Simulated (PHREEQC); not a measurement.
Predominance of Mn at 25 °C: total Mn 0.0002 mol/kgw, in an inert sodium salt; pH is set by adding NaOH or an inert acid, and the ionic strength runs from 0.0020 to 0.14 mol/kgw over the map. No CO2 enters from the air. The second axis is pe, inside the stability field of water, with full redox equilibrium. Solids allowed: Pyrochroite, Pyrolusite, Manganite, Hausmannite, Bixbyite. Others were left out.  Each point names the form that holds most of the Mn.

Equilibrium calculation in PHREEQC: ion-association model, wateq4f.dat.

**Question.** Which form predominates at each of these points? (1) pH 13, pe -2 (Eh -0.12 V); (2) pH 13, pe -7 (Eh -0.41 V); (3) pH 6, pe 13 (Eh 0.77 V); (4) pH 5, pe 9 (Eh 0.53 V); (5) pH 5, pe -2 (Eh -0.12 V).

**Answer.** (1) Hausmannite (solid); (2) Pyrochroite (solid); (3) Pyrolusite (solid); (4) Mn+2; (5) Mn+2.

Phases and species missing from the database can't appear, and slow reactions may keep a real system off this map.
